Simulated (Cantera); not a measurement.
**Titanium nitride, carbide and oxide coatings: Ti(NMe2)4 + N2**

Input: 1 mol Ti(NMe2)4, 65 mol N2, equilibrated at 1500 K.

These are equilibrium values from Cantera (NASA tables, ideal gas, pure condensed phases), not measurements of a reactor. Candidate condensed phases: C, C6H6, C7H8, C8H18, Ti, TiC, TiN; 93 gas species. The feed counts by its element totals alone. TiN, TiC: taken at fixed stoichiometry. Condensed phases not in the tables: solid solutions among these carbides, nitrides and lower oxides. The numbers say what is thermodynamically allowed, not how fast it happens.

| P (Pa) | x N2 | x H2 | x H | x HCN | x CH4 | n C(graphite) | n TiC(s) | n TiN(s) |
|---|---|---|---|---|---|---|---|---|
| 10 | 0.848 | 0.151 | 0.000685 | 0.000379 | 5.88e-9 | 6.97 | 1.00 | 0 |
| 32 | 0.848 | 0.151 | 0.000383 | 0.000379 | 1.89e-8 | 6.97 | 1.00 | 0 |
| 100 | 0.848 | 0.152 | 0.000217 | 0.000379 | 5.90e-8 | 6.97 | 1.00 | 0 |
| 320 | 0.848 | 0.152 | 0.000121 | 0.000379 | 1.89e-7 | 6.97 | 1.00 | 0 |
| 1000 | 0.847 | 0.153 | 6.88e-5 | 0.000380 | 5.99e-7 | 7.97 | 0 | 1.00 |
| 3200 | 0.847 | 0.153 | 3.84e-5 | 0.000380 | 1.92e-6 | 7.97 | 0 | 1.00 |
| 10000 | 0.847 | 0.153 | 2.17e-5 | 0.000380 | 5.99e-6 | 7.97 | 0 | 1.00 |
| 32000 | 0.847 | 0.153 | 1.22e-5 | 0.000380 | 1.92e-5 | 7.97 | 0 | 1.00 |
| 100000 | 0.847 | 0.153 | 6.88e-6 | 0.000380 | 5.98e-5 | 7.96 | 0 | 1.00 |
x: gas mole fraction; n: condensed amount in mol.

From 10.0 Pa to 3.20 mbar the condensed part is C(graphite) + TiC(s). From 10.0 mbar to 1.00 bar the condensed part is C(graphite) + TiN(s).
